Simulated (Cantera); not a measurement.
A perfectly stirred reactor is fed with C₂H₆ : O₂ : N₂ = 0.0097 : 0.057 : 1 (molar parts), at 450 Torr; it is held at 1173 K, and followed from long to short residence time.

Computed with Cantera and GRI-Mech 3.0 (53 species, 325 reactions). The temperature is held fixed by assumption; the heat of reaction is taken as removed at once.

**Question.** What does this change do: 0.012 parts H2 added?

**Answer.** 
```csv
quantity,before,after
x(C₂H₆) at τ = 0.990 s,3.54e-6,2.84e-6
x(O₂) at τ = 0.990 s,0.0217,0.0160
x(CH₂CO) at τ = 0.990 s,3.13e-6,2.27e-6
x(C₂H₄) at τ = 0.990 s,7.21e-6,5.71e-6
x(H₂O) at τ = 0.990 s,0.0271,0.0380
x(C₂H₆) at τ = 13.0 ms,9.17e-5,4.99e-5
x(O₂) at τ = 13.0 ms,0.0253,0.0187
x(CH₂CO) at τ = 13.0 ms,2.53e-5,7.99e-6
x(C₂H₄) at τ = 13.0 ms,6.26e-5,1.73e-5
x(H₂O) at τ = 13.0 ms,0.0257,0.0365
```

**Question.** What does this change do: pressure from 450 Torr to 7500 Torr?

**Answer.** 
```json
[
 {"quantity": "x(C₂H₆) at τ = 0.990 s", "before": "3.54e-6", "after": "1.49e-5"},
 {"quantity": "x(O₂) at τ = 0.990 s", "before": "0.0217", "after": "0.0221"},
 {"quantity": "x(CH₂CO) at τ = 0.990 s", "before": "3.13e-6", "after": "1.72e-5"},
 {"quantity": "x(C₂H₄) at τ = 0.990 s", "before": "7.21e-6", "after": "4.73e-5"},
 {"quantity": "x(H₂O) at τ = 0.990 s", "before": "0.0271", "after": "0.0270"},
 {"quantity": "x(C₂H₆) at τ = 13.0 ms", "before": "9.17e-5", "after": "0.000239"},
 {"quantity": "x(O₂) at τ = 13.0 ms", "before": "0.0253", "after": "0.0281"},
 {"quantity": "x(CH₂CO) at τ = 13.0 ms", "before": "2.53e-5", "after": "0.000197"},
 {"quantity": "x(C₂H₄) at τ = 13.0 ms", "before": "6.26e-5", "after": "0.000652"},
 {"quantity": "x(H₂O) at τ = 13.0 ms", "before": "0.0257", "after": "0.0244"}
]
```
